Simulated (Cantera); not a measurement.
Cantera with NASA thermochemical tables; ideal gases at 1 bar, condensed phases pure. Values are per mole of reaction as written; species without (g) are pure solids or liquids, kept so even where they would boil at 1 bar. VO: taken at fixed stoichiometry.

N2(g) + 2 VO = 2 NO(g) + 2 V, with ΔH° = 1046.1 kJ and ΔS° = 209.6 J/K at 300 K.

Q: How far is the shortcut ΔG° ≈ ΔH°(300 K) − T·ΔS°(300 K) from the full temperature-dependent value at 1300, 1375, 1450, 1525, 1600, 1675, 1750, 1825, 1900, 1975, 2050 K?

A: 
```tsv
T (K)	shortcut (kJ)	full (kJ)	difference (kJ)	difference in log10 K
1300	773.7	790.1	-16.4	0.66
1375	757.9	776.6	-18.7	0.71
1450	742.2	763.3	-21.1	0.76
1525	726.5	750.1	-23.6	0.81
1600	710.8	737.1	-26.3	0.86
1675	695.1	724.1	-29.0	0.90
1750	679.4	711.2	-31.9	0.95
1825	663.7	698.5	-34.8	1.00
1900	647.9	685.8	-37.9	1.04
1975	632.2	673.3	-41.0	1.09
2050	616.5	660.8	-44.3	1.13
```
The shortcut ignores the heat-capacity change of the reaction.
